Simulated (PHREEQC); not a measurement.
NaOH is added in steps, without added water, to 1 kg of water holding 0.0073 mol/kgw SrCl2, 0.17 mol/kgw NaF and 0.058 mol/kgw NaCl, at 25 °C. Oxygen alone is held at its pressure in air (log pO2 = -0.68). The system is closed to CO2. The run lets SrF2, Halite precipitate or redissolve, and no other solid.

Base run: PHREEQC, ion-association model, wateq4f.dat. Each further column changes one thing. The table gives pH.

| NaOH added (mol) | base | all activity coefficients set to 1 | Davies equation for every ion | metal-ligand complexes left out | Debye-Hückel limiting law |
|---|---|---|---|---|---|
| 0 | 8.11 | 8.25 | 8.13 | 8.12 | 8.04 |
| 0.000225 | 10.20 | 10.36 | 10.23 | 10.20 | 10.11 |
| 0.00045 | 10.50 | 10.66 | 10.53 | 10.50 | 10.42 |
| 0.000675 | 10.68 | 10.83 | 10.70 | 10.67 | 10.59 |
| 0.000825 | 10.76 | 10.92 | 10.79 | 10.76 | 10.68 |
| 0.00105 | 10.87 | 11.02 | 10.89 | 10.87 | 10.78 |
| 0.001275 | 10.95 | 11.11 | 10.98 | 10.95 | 10.87 |
| 0.0015 | 11.02 | 11.18 | 11.05 | 11.02 | 10.94 |
